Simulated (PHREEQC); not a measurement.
PHREEQC input (ion-association model, wateq4f.dat):

```
SOLUTION 1
  temp 25
  units mol/kgw
  pH 7 charge
  S(6) 0.0198
  Ni 0.0198
END
```

Output (species under 1e-12 mol/kgw left out):

```
Initial solution 1.

-----------------------------Solution composition------------------------------

	Elements           Molality       Moles

	Ni                1.980e-02   1.980e-02
	S(6)              1.980e-02   1.980e-02

----------------------------Description of solution----------------------------

                                       pH  =   6.137      Charge balance
                                       pe  =   4.000
                        Activity of water  =   0.999
                 Ionic strength (mol/kgw)  =   5.226e-02
                       Mass of water (kg)  =   1.000e+00
                 Total alkalinity (eq/kg)  =  -2.360e-17
                       Temperature (°C)  =  25.00
                  Electrical balance (eq)  =   1.983e-14
 Percent error, 100*(Cat-|An|)/(Cat+|An|)  =   0.00
                               Iterations  =   5
                                  Total H  = 1.110124e+02
                                  Total O  = 5.558542e+01

----------------------------Distribution of species----------------------------

                                               Log       Log       Log    mole V
   Species          Molality    Activity  Molality  Activity     Gamma  cm³/mol

   H+              8.570e-07   7.301e-07    -6.067    -6.137    -0.070      0.00
   OH-             1.695e-08   1.370e-08    -7.771    -7.863    -0.092     (0)
   H2O             5.551e+01   9.994e-01     1.744    -0.000     0.000     18.07
Ni            1.980e-02
   Ni+2            1.306e-02   5.868e-03    -1.884    -2.232    -0.348     (0)
   NiSO4           6.730e-03   6.812e-03    -2.172    -2.167     0.005     (0)
   Ni(SO4)2-2      4.849e-06   2.178e-06    -5.314    -5.662    -0.348     (0)
   NiOH+           1.354e-06   1.109e-06    -5.868    -5.955    -0.087     (0)
   Ni(OH)2         1.086e-09   1.100e-09    -8.964    -8.959     0.005     (0)
S(6)          1.980e-02
   SO4-2           1.306e-02   5.954e-03    -1.884    -2.225    -0.341     (0)
   NiSO4           6.730e-03   6.812e-03    -2.172    -2.167     0.005     (0)
   Ni(SO4)2-2      4.849e-06   2.178e-06    -5.314    -5.662    -0.348     (0)
   HSO4-           5.165e-07   4.226e-07    -6.287    -6.374    -0.087     (0)

------------------------------Saturation indices-------------------------------

  Phase               SI** log IAP   log K(298 K,   1 atm)

  Bunsenite        -2.41     10.04   12.45  NiO
  H2(g)           -20.27    -23.42   -3.15  H2
  H2O(g)           -1.51     -0.00    1.51  H2O
  Morenosite       -2.10     -4.46   -2.36  NiSO4:7H2O
  Ni(OH)2          -0.76     10.04   10.80  Ni(OH)2
  Ni4(OH)6SO4      -6.33     25.67   32.00  Ni4(OH)6SO4
  O2(g)           -42.64    -45.53   -2.89  O2
  Retgersite       -2.42     -4.46   -2.04  NiSO4:6H2O

**For a gas, SI = log10(fugacity). Fugacity = pressure * phi / 1 atm.
  For ideal gases, phi = 1.
```

This is a speciation only: nothing precipitates in the calculation. Species that the database lacks are ignored. Rows of some solids may be left out of the saturation table. The pe isn't typed and stays at its default of 4, so the indices of metals, sulfur and redox gases mean little.
